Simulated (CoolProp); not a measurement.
The fluid at 290.48 K and 0.107 MPa is compressed adiabatically to 0.816 MPa with isentropic efficiency 0.9. The same conditions are run with several fluids, on thermodynamics alone (safety and materials aside).

The numbers come from the reference Helmholtz-energy equation of state of each fluid (R404A: Lemmon 2003; R134a: Tillner-Roth 1994; R236FA: Pan 2012; 1-butene: Lemmon 2005; R1234ze(E): Thol 2016) in CoolProp. Blends and air are pseudo-pure fits.

```
fluid       work (kJ/kg)  final temperature (K)  final density (kg/m³)
----------  ------------  ---------------------  ---------------------
R404A               59.4                  362.1                   28.4
R134a               56.3                  362.4                   30.2
R236FA              35.1                  343.8                   52.8
1-butene             100                  362.8                   17.4
R1234ze(E)          49.1                  353.4                   35.7
```
